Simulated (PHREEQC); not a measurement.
PHREEQC input (ion-association model, wateq4f.dat):

```
SOLUTION 1
  temp 25
  units mmol/kgw
  pH 7 charge
  S(6) 1.7
  Ca 18.7
  Br 0.32
  Mg 0.16
  Cl 9
  Al 3
END
```

Output:

```
Initial solution 1.

-----------------------------Solution composition------------------------------

	Elements           Molality       Moles

	Al                3.000e-03   3.000e-03
	Br                3.200e-04   3.200e-04
	Ca                1.870e-02   1.870e-02
	Cl                9.000e-03   9.000e-03
	Mg                1.600e-04   1.600e-04
	S(6)              1.700e-03   1.700e-03

----------------------------Description of solution----------------------------

                                       pH  =  12.200      Charge balance
                                       pe  =   4.000
                        Activity of water  =   0.999
                 Ionic strength (mol/kgw)  =   5.064e-02
                       Mass of water (kg)  =   1.000e+00
                 Total alkalinity (eq/kg)  =   3.400e-02
                       Temperature (°C)  =  25.00
                  Electrical balance (eq)  =  -3.423e-15
 Percent error, 100*(Cat-|An|)/(Cat+|An|)  =  -0.00
                               Iterations  =  12
                                  Total H  = 1.110464e+02
                                  Total O  = 5.554702e+01

----------------------------Distribution of species----------------------------

                                               Log       Log       Log    mole V
   Species          Molality    Activity  Molality  Activity     Gamma  cm³/mol

   OH-             1.955e-02   1.585e-02    -1.709    -1.800    -0.091     (0)
   H+              7.398e-13   6.312e-13   -12.131   -12.200    -0.069      0.00
   H2O             5.551e+01   9.991e-01     1.744    -0.000     0.000     18.07
Al            3.000e-03
   Al(OH)4-        3.000e-03   2.460e-03    -2.523    -2.609    -0.086     (0)
   Al(OH)3         8.152e-10   8.247e-10    -9.089    -9.084     0.005     (0)
   Al(OH)2+        4.272e-15   3.536e-15   -14.369   -14.451    -0.082     (0)
   AlOH+2          6.068e-22   2.851e-22   -21.217   -21.545    -0.328     (0)
   Al+3            7.563e-29   1.813e-29   -28.121   -28.742    -0.620     (0)
   AlSO4+          3.269e-29   2.681e-29   -28.486   -28.572    -0.086     (0)
   Al(SO4)2-       4.834e-31   3.965e-31   -30.316   -30.402    -0.086     (0)
   AlHSO4+2        0.000e+00   0.000e+00   -41.480   -41.824    -0.344     (0)
Br            3.200e-04
   Br-             3.200e-04   2.625e-04    -3.495    -3.581    -0.086     (0)
Ca            1.870e-02
   Ca+2            1.569e-02   7.391e-03    -1.804    -2.131    -0.327     (0)
   CaOH+           2.331e-03   1.941e-03    -2.632    -2.712    -0.080     (0)
   CaSO4           6.816e-04   6.896e-04    -3.166    -3.161     0.005     (0)
   CaHSO4+         3.108e-15   2.550e-15   -14.508   -14.593    -0.086     (0)
Cl            9.000e-03
   Cl-             9.000e-03   7.308e-03    -2.046    -2.136    -0.090     (0)
H(0)          5.576e-36
   H2              2.788e-36   2.821e-36   -35.555   -35.550     0.005     (0)
Mg            1.600e-04
   MgOH+           1.215e-04   1.016e-04    -3.916    -3.993    -0.078     (0)
   Mg+2            3.662e-05   1.768e-05    -4.436    -4.753    -0.316     (0)
   MgSO4           1.916e-06   1.938e-06    -5.718    -5.713     0.005     (0)
O(0)          1.034e-21
   O2              5.169e-22   5.230e-22   -21.287   -21.282     0.005     (0)
S(6)          1.700e-03
   SO4-2           1.017e-03   4.676e-04    -2.993    -3.330    -0.337     (0)
   CaSO4           6.816e-04   6.896e-04    -3.166    -3.161     0.005     (0)
   MgSO4           1.916e-06   1.938e-06    -5.718    -5.713     0.005     (0)
   HSO4-           3.499e-14   2.870e-14   -13.456   -13.542    -0.086     (0)
   CaHSO4+         3.108e-15   2.550e-15   -14.508   -14.593    -0.086     (0)
   AlSO4+          3.269e-29   2.681e-29   -28.486   -28.572    -0.086     (0)
   Al(SO4)2-       4.834e-31   3.965e-31   -30.316   -30.402    -0.086     (0)
   AlHSO4+2        0.000e+00   0.000e+00   -41.480   -41.824    -0.344     (0)

------------------------------Saturation indices-------------------------------

  Phase               SI** log IAP   log K(298 K,   1 atm)

  Al(OH)3(a)       -2.94      7.86   10.80  Al(OH)3
  Basaluminite    -19.00      3.70   22.70  Al4(OH)10SO4
  Boehmite         -0.73      7.86    8.58  AlOOH
  Brucite           2.81     19.65   16.84  Mg(OH)2
  Diaspore          0.98      7.86    6.88  AlOOH
  Epsomite         -5.95     -8.09   -2.14  MgSO4:7H2O
  Gibbsite         -0.25      7.86    8.11  Al(OH)3
  Gypsum           -0.88     -5.46   -4.58  CaSO4:2H2O
  H2(g)           -32.40    -35.55   -3.15  H2
  H2O(g)           -1.51     -0.00    1.51  H2O
  Jurbanite       -16.64    -19.87   -3.23  AlOHSO4
  O2(g)           -18.39    -21.28   -2.89  O2
  Portlandite      -0.53     22.27   22.80  Ca(OH)2

**For a gas, SI = log10(fugacity). Fugacity = pressure * phi / 1 atm.
  For ideal gases, phi = 1.
```

No solid was allowed to form. Saturation is exceeded, for instance for Brucite; the values hold only as long as no solid forms. Species that the database lacks are ignored. Rows of some solids may be left out of the saturation table. The pe isn't typed and stays at its default of 4, so the indices of metals, sulfur and redox gases mean little.
